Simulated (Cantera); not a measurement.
Charge: 1 mol Fe3O4, a varied amount of CO, held at 140 Pa.

Cantera equilibrium calculation (NASA polynomials, part measured and part estimated; ideal gas, pure solids and liquids). Candidate condensed phases: C, Fe, Fe(CO)5, FeO, Fe2O3, Fe3O4; 15 gas species. Mutual solubility and eutectic melting of coexisting phases are not modelled. The tables' stoichiometric FeO is somewhat more stable than real wüstite, so its field is too wide. FeO: taken at fixed stoichiometry. Kinetics and transport are ignored.

### Question
What condenses at these points (T in °C, n(CO) in mol): (1377, 2.7); (1227, 0.73); (1277, 2.7); (1577, 0.73); (1377, 6.6)?

### Answer
| T (°C) | n(CO) in mol | condensed phases | Fe condensed (%) |
|---|---|---|---|
| 1377 | 2.7 | FeO | 100.0 |
| 1227 | 0.73 | FeO + Fe3O4 | 100.0 |
| 1277 | 2.7 | FeO | 100.0 |
| 1577 | 0.73 | FeO + Fe3O4 | 100.0 |
| 1377 | 6.6 | FeO | 99.6 |
